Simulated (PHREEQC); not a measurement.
PHREEQC input (ion-association model, phreeqc.dat):

```
SOLUTION 1
  temp 25
  units mg/kgw
  pH 2.36
  pe 10.5
  Na 2500
  K 0.061
  Ca 288
  Mg 83.3
  Cl 169
  S(6) 6260 as SO4
  Pb 178
END
```

Output (species under 1e-12 mol/kgw left out):

```
Initial solution 1.

-----------------------------Solution composition------------------------------

	Elements           Molality       Moles

	Ca                7.186e-03   7.186e-03
	Cl                4.767e-03   4.767e-03
	K                 1.560e-06   1.560e-06
	Mg                3.426e-03   3.426e-03
	Na                1.087e-01   1.087e-01
	Pb                8.591e-04   8.591e-04
	S(6)              6.516e-02   6.516e-02

----------------------------Description of solution----------------------------

                                       pH  =   2.360
                                       pe  =  10.500
    Specific Conductance (µS/cm,  25°C)  = 11350
                        Density (g/cm³)  =   1.00544
                               Volume (L)  =   1.00403
                        Activity of water  =   0.997
                 Ionic strength (mol/kgw)  =   1.638e-01
                       Mass of water (kg)  =   1.000e+00
                 Total alkalinity (eq/kg)  =  -1.338e-02
                       Temperature (°C)  =  25.00
                  Electrical balance (eq)  =   9.972e-03
 Percent error, 100*(Cat-|An|)/(Cat+|An|)  =   4.39
                               Iterations  =   8
                                  Total H  = 1.110258e+02
                                  Total O  = 5.576688e+01

----------------------------Distribution of species----------------------------

                                               Log       Log       Log    mole V
   Species          Molality    Activity  Molality  Activity     Gamma  cm³/mol

   H+              5.420e-03   4.365e-03    -2.266    -2.360    -0.094      0.00
   OH-             3.197e-12   2.312e-12   -11.495   -11.636    -0.141     -3.58
   H2O             5.551e+01   9.969e-01     1.744    -0.001     0.000     18.07
Ca            7.186e-03
   Ca+2            3.899e-03   1.324e-03    -2.409    -2.878    -0.469    -17.28
   CaSO4           3.162e-03   3.284e-03    -2.500    -2.484     0.016      7.50
   CaHSO4+         1.248e-04   9.422e-05    -3.904    -4.026    -0.122     (0)
Cl            4.767e-03
   Cl-             4.754e-03   3.472e-03    -2.323    -2.459    -0.136     18.42
   PbCl+           1.251e-05   9.446e-06    -4.903    -5.025    -0.122      8.14
   PbCl2           5.006e-08   5.198e-08    -7.301    -7.284     0.016     34.97
   PbCl3-          1.898e-10   1.434e-10    -9.722    -9.843    -0.122     66.30
K             1.560e-06
   K+              1.426e-06   1.037e-06    -5.846    -5.984    -0.138      9.31
   KSO4-           1.340e-07   1.016e-07    -6.873    -6.993    -0.120     34.46
Mg            3.426e-03
   MgSO4           1.819e-03   1.889e-03    -2.740    -2.724     0.016      5.84
   Mg+2            1.607e-03   5.779e-04    -2.794    -3.238    -0.444    -20.99
Na            1.087e-01
   Na+             1.016e-01   7.703e-02    -0.993    -1.113    -0.120     -0.98
   NaSO4-          7.101e-03   5.384e-03    -2.149    -2.269    -0.120     17.15
Pb            8.591e-04
   PbSO4           5.160e-04   5.359e-04    -3.287    -3.271     0.016     (0)
   Pb+2            2.100e-04   6.833e-05    -3.678    -4.165    -0.488    -14.70
   Pb(SO4)2-2      1.205e-04   3.922e-05    -3.919    -4.406    -0.488     (0)
   PbCl+           1.251e-05   9.446e-06    -4.903    -5.025    -0.122      8.14
   PbCl2           5.006e-08   5.198e-08    -7.301    -7.284     0.016     34.97
   PbOH+           4.029e-10   3.043e-10    -9.395    -9.517    -0.122     (0)
   PbCl3-          1.898e-10   1.434e-10    -9.722    -9.843    -0.122     66.30
   Pb2OH+3         5.820e-12   4.655e-13   -11.235   -12.332    -1.097     (0)
S(6)          6.516e-02
   SO4-2           4.436e-02   1.395e-02    -1.353    -1.856    -0.503     15.92
   HSO4-           7.837e-03   5.919e-03    -2.106    -2.228    -0.122     40.62
   NaSO4-          7.101e-03   5.384e-03    -2.149    -2.269    -0.120     17.15
   CaSO4           3.162e-03   3.284e-03    -2.500    -2.484     0.016      7.50
   MgSO4           1.819e-03   1.889e-03    -2.740    -2.724     0.016      5.84
   PbSO4           5.160e-04   5.359e-04    -3.287    -3.271     0.016     (0)
   CaHSO4+         1.248e-04   9.422e-05    -3.904    -4.026    -0.122     (0)
   Pb(SO4)2-2      1.205e-04   3.922e-05    -3.919    -4.406    -0.488     (0)
   KSO4-           1.340e-07   1.016e-07    -6.873    -6.993    -0.120     34.46

------------------------------Saturation indices-------------------------------

  Phase               SI** log IAP   log K(298 K,   1 atm)

  Anglesite         1.77     -6.02   -7.79  PbSO4
  Gypsum           -0.16     -4.74   -4.58  CaSO4:2H2O
  H2(g)           -25.77    -28.87   -3.10  H2
  H2O(g)           -1.50     -0.00    1.50  H2O
  Halite           -5.14     -3.57    1.57  NaCl
  O2(g)           -31.75    -34.64   -2.89  O2
  Pb(OH)2          -7.60      0.55    8.15  Pb(OH)2
  Sylvite          -9.34     -8.44    0.90  KCl

**For a gas, SI = log10(fugacity). Fugacity = pressure * phi / 1 atm.
  For ideal gases, phi = 1.
```

This is a speciation only: nothing precipitates in the calculation. The solution is supersaturated, for example in Anglesite, so a real one may precipitate; this is no full list. Rows of some solids may be left out of the saturation table.
